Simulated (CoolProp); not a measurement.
1-butene at 381.73 K and 1.41 MPa is compressed adiabatically to 10.8 MPa with isentropic efficiency 0.85. Each further row changes one setting.

Values from CoolProp's reference Helmholtz-energy equation of state, Lemmon 2005. It is a short technical equation, of lower accuracy than the large ones.

```tsv
case	work (kJ/kg)	final temperature (K)	final density (kg/m³)
as stated	(withheld)	496.0	(withheld)
efficiency 1	(withheld)	(withheld)	(withheld)
efficiency 0.65	(withheld)	504.0	(withheld)
```

Question: Complete the blanks.

Answer: 
- as stated, work (kJ/kg): 92.7
- as stated, final density (kg/m³): 279
- efficiency 1, work (kJ/kg): 78.8
- efficiency 1, final temperature (K): 492.1
- efficiency 1, final density (kg/m³): 288
- efficiency 0.65, work (kJ/kg): 121
- efficiency 0.65, final density (kg/m³): 262
